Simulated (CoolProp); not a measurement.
The fluid at 293.15 K and 18.4 MPa flows at 0.061 m/s in a round tube of 2 mm bore and 0.25 µm roughness, fully developed (64/Re and Nu = 3.66 if laminar; Colebrook and Gnielinski if turbulent). The same conditions are run with several fluids, on thermodynamics alone (safety and materials aside).

Model: reference Helmholtz-energy equation of state of each fluid (CHF3 (R23): Penoncello 2003; R236FA: Pan 2012; R227EA: Lemmon 2016; n-heptane: Span 2003; R141b: Lemmon 2006), in CoolProp.

```
fluid       Reynolds number  Darcy friction factor  pressure drop (Pa/m)  heat-transfer coefficient (W/(m² K))  mass flow (kg/h)
----------  ---------------  ---------------------  --------------------  ------------------------------------  ----------------
CHF3 (R23)              [?]                    [?]                  53.4                                   160               [?]
R236FA                  [?]                  0.148                   198                                   152             0.996
R227EA                  517                  0.124                   [?]                                   128               [?]
n-heptane               172                  0.372                   242                                   241             0.483
R141b                   298                  0.214                   255                                   181             0.880
```

Q: Some entries are withheld; supply them.

A: 
- CHF3 (R23), Reynolds number: 1220
- CHF3 (R23), Darcy friction factor: 0.0523
- CHF3 (R23), mass flow (kg/h): 0.758
- R236FA, Reynolds number: 433
- R227EA, pressure drop (Pa/m): 173
- R227EA, mass flow (kg/h): 1.04

Transport values come from each fluid's own correlations; those of R236FA, R227EA, R141b are estimates that may be off by 10 % or more.
